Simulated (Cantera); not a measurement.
A Cantera script and what it prints.

```python
import numpy as np
import cantera as ct

gas_names = """
    F FO FO2 F2 F2O FS2F,fluorodisu H HF HOF HO2 HSO3F H2 H2F2 H2O H2O2 H2S H2SO4 H3F3 H4F4 H5F5 H6F6
    H7F7 O OH O2 O3 S SF SF2 SF3 SF4 SF5 SF6 SH SO SOF2 SO2 SO2F2 SO3 S2 S2F2,thiothiony S2O S8
""".split()
cond_names = """
    H2O(s) H2O(L) H2SO4(L) S(cr1) S(cr2) S(L)
""".split()


# ... load() reads the species with a 1 bar reference pressure and builds the phases ...
atoms = {
    'SF6': {'S': 1, 'F': 6},
    'O2': {'O': 2},
    'H2': {'H': 2},
}
top_T = {}  # K; cautious upper limits of use, not melting points


# ... equilibrate(T, P, feed) seeds the gas with the atoms and calls Mixture.equilibrate('TP', solver="vcs", rtol=1e-11, max_steps=5000) ...
results = []
feed = {'SF6': 1, 'O2': 3.4, 'H2': 0.07}  # mol
P = 74  # Pa
for T in [1325, 1350, 1375, 1400, 1425, 1450, 1475, 1500, 1525, 1550, 1575]:
    mix = equilibrate(T, P, feed)
    results.append((T, P, feed, dict(zip(mix.species_names, mix.species_moles))))

top = {s: max(r[3][s] / sum(r[3][g] for g in gas_names) for r in results) for s in gas_names}
cols = sorted((s for s in top if top[s] > 1e-05), key=lambda s: -top[s])[:8]
seen = [c for c in cond_names if any(r[3].get(c, 0) > 1e-12 for r in results)]
print("log10 of partial pressures in bar; condensed amounts in mol")
print(f"{'T/K':>10s}" + "".join(f"{s[:9]:>10s}" for s in cols + seen))
for T, P, feed, n in results:
    ng = sum(n[g] for g in gas_names)
    print(f"{T:10.4g}" + "".join(f"{np.log10(max(n[s] / ng * P / 1e5, 1e-99)):10.3f}" for s in cols)
          + "".join(f"{n.get(c, 0):10.4g}" for c in seen))
```

It prints:

```
log10 of partial pressures in bar; condensed amounts in mol
       T/K         F        O2     SO2F2       SO2        HF      SOF2       SF6       SF4
      1325    -3.419    -3.611    -4.023    -6.636    -4.852    -5.526    -5.922    -5.982
      1350    -3.416    -3.615    -4.028    -6.193    -4.855    -5.375    -6.485    -6.100
      1375    -3.415    -3.616    -4.041    -5.772    -4.857    -5.237    -7.043    -6.225
      1400    -3.412    -3.619    -4.065    -5.380    -4.861    -5.116    -7.588    -6.356
      1425    -3.407    -3.624    -4.110    -5.028    -4.868    -5.020    -8.121    -6.495
      1450    -3.398    -3.634    -4.190    -4.734    -4.879    -4.960    -8.650    -6.651
      1475    -3.384    -3.650    -4.316    -4.507    -4.896    -4.949    -9.188    -6.838
      1500    -3.370    -3.669    -4.496    -4.347    -4.913    -4.994    -9.756    -7.070
      1525    -3.358    -3.687    -4.723    -4.245    -4.929    -5.092   -10.366    -7.351
      1550    -3.350    -3.700    -4.987    -4.183    -4.941    -5.232   -11.015    -7.677
      1575    -3.344    -3.710    -5.273    -4.148    -4.948    -5.400   -11.690    -8.032
```

These are equilibrium values from Cantera (NASA tables, ideal gas, pure condensed phases), not measurements of a reactor. The tables' values for SOF2, SF3 are old estimates; treat these amounts as uncertain.
